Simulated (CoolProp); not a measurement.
A single-stage vapour-compression cycle with the fluid: evaporating at 217.15 K (dew point), condensing at 272.15 K (bubble point), superheat 8 K, subcooling 5 K, compressor efficiency 0.85, no pressure losses. The same conditions are run with several fluids, on thermodynamics alone (safety and materials aside).

The numbers come from the reference Helmholtz-energy equation of state of each fluid (carbonyl sulfide: Lemmon 2006; dimethyl ether: Wu 2011; R1234ze(E): Thol 2016; C2F6 (R116): Lemmon 2006; R125: Lemmon 2005; propane: Lemmon 2009) in CoolProp.

| fluid | cooling COP | pressure ratio | discharge temperature (K) | refrigerating effect (kJ/kg) | volumetric capacity (kJ/m³) |
|---|---|---|---|---|---|
| carbonyl sulfide | 2.72 | 8.23 | 368.4 | 257 | 646 |
| dimethyl ether | 2.81 | 12.4 | 331.4 | 398 | 205 |
| R1234ze(E) | 2.77 | 14.4 | 299.2 | 158 | 141 |
| C2F6 (R116) | 2.11 | 6.20 | 282.7 | 56.4 | 1310 |
| R125 | 2.64 | 9.61 | 294.7 | 116 | 516 |
| propane | 2.78 | 8.76 | 310.1 | 335 | 423 |
